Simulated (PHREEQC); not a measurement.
Part of a PHREEQC output (ion-association model, wateq4f.dat) (species under 1e-09 mol/kgw left out):

```
Initial solution 1.

-----------------------------Solution composition------------------------------

	Elements           Molality       Moles

	Ca                3.600e-04   3.600e-04
	Cl                8.400e-04   8.400e-04
	Na                1.200e-04   1.200e-04
	Ni                1.900e-01   1.900e-01
	S(6)              1.900e-01   1.900e-01

----------------------------Description of solution----------------------------

                                       pH  =   5.970      Charge balance
                                       pe  =   4.000
                        Activity of water  =   0.995
                 Ionic strength (mol/kgw)  =   3.654e-01
                       Mass of water (kg)  =   1.000e+00
                 Total alkalinity (eq/kg)  =   4.430e-17
                       Temperature (°C)  =  25.00
                  Electrical balance (eq)  =   4.163e-16
 Percent error, 100*(Cat-|An|)/(Cat+|An|)  =   0.00
                               Iterations  =   8
                                  Total H  = 1.110124e+02
                                  Total O  = 5.626622e+01

----------------------------Distribution of species----------------------------

                                               Log       Log       Log    mole V
   Species          Molality    Activity  Molality  Activity     Gamma  cm³/mol

   H+              1.383e-06   1.072e-06    -5.859    -5.970    -0.111      0.00
   OH-             1.413e-08   9.295e-09    -7.850    -8.032    -0.182     (0)
   H2O             5.551e+01   9.952e-01     1.744    -0.002     0.000     18.07
Ca            3.600e-04
   CaSO4           1.860e-04   2.023e-04    -3.731    -3.694     0.037     (0)
   Ca+2            1.740e-04   4.809e-05    -3.759    -4.318    -0.559     (0)
   CaHSO4+         1.738e-09   1.270e-09    -8.760    -8.896    -0.136     (0)
Cl            8.400e-04
   Cl-             7.927e-04   5.280e-04    -3.101    -3.277    -0.176     (0)
   NiCl+           4.721e-05   3.450e-05    -4.326    -4.462    -0.136     (0)
   NiCl2           6.081e-08   6.615e-08    -7.216    -7.179     0.037     (0)
Na            1.200e-04
   Na+             1.084e-04   7.775e-05    -3.965    -4.109    -0.144     (0)
   NaSO4-          1.157e-05   8.216e-06    -4.937    -5.085    -0.149     (0)
Ni            1.900e-01
   NiSO4           9.830e-02   1.069e-01    -1.007    -0.971     0.037     (0)
   Ni+2            9.123e-02   2.601e-02    -1.040    -1.585    -0.545     (0)
   Ni(SO4)2-2      4.246e-04   1.211e-04    -3.372    -3.917    -0.545     (0)
   NiCl+           4.721e-05   3.450e-05    -4.326    -4.462    -0.136     (0)
   NiOH+           4.562e-06   3.334e-06    -5.341    -5.477    -0.136     (0)
   NiCl2           6.081e-08   6.615e-08    -7.216    -7.179     0.037     (0)
   Ni(OH)2         2.062e-09   2.243e-09    -8.686    -8.649     0.037     (0)
S(6)          1.900e-01
   NiSO4           9.830e-02   1.069e-01    -1.007    -0.971     0.037     (0)
   SO4-2           9.065e-02   2.108e-02    -1.043    -1.676    -0.633     (0)
   Ni(SO4)2-2      4.246e-04   1.211e-04    -3.372    -3.917    -0.545     (0)
   CaSO4           1.860e-04   2.023e-04    -3.731    -3.694     0.037     (0)
   NaSO4-          1.157e-05   8.216e-06    -4.937    -5.085    -0.149     (0)
   HSO4-           3.196e-06   2.197e-06    -5.495    -5.658    -0.163     (0)
   CaHSO4+         1.738e-09   1.270e-09    -8.760    -8.896    -0.136     (0)

------------------------------Saturation indices-------------------------------

  Phase               SI** log IAP   log K(298 K,   1 atm)

  Bunsenite        -2.10     10.35   12.45  NiO
  Gypsum           -1.42     -6.00   -4.58  CaSO4:2H2O
  H2(g)           -19.94    -23.09   -3.15  H2
  H2O(g)           -1.51     -0.00    1.51  H2O
  Halite           -8.97     -7.39    1.58  NaCl
  Mirabilite       -8.80     -9.92   -1.11  Na2SO4:10H2O
  Morenosite       -0.92     -3.28   -2.36  NiSO4:7H2O
  Ni(OH)2          -0.45     10.35   10.80  Ni(OH)2
  Ni4(OH)6SO4      -4.21     27.79   32.00  Ni4(OH)6SO4
  O2(g)           -43.31    -46.20   -2.89  O2
  Portlandite     -15.18      7.62   22.80  Ca(OH)2
  Retgersite       -1.23     -3.27   -2.04  NiSO4:6H2O
  Thenardite       -9.72     -9.89   -0.18  Na2SO4

**For a gas, SI = log10(fugacity). Fugacity = pressure * phi / 1 atm.
  For ideal gases, phi = 1.
```

Q: What share of the Na does its main species hold, and what mean charge does dissolved Na carry?

A: Na+ holds 90 % of the Na; over all its species the charge per Na is 0.81.

No solid was allowed to form. Complexes and solids missing from the database can't appear. Rows of some solids may be left out of the saturation table. The pe isn't typed and stays at its default of 4, so the indices of metals, sulfur and redox gases mean little.
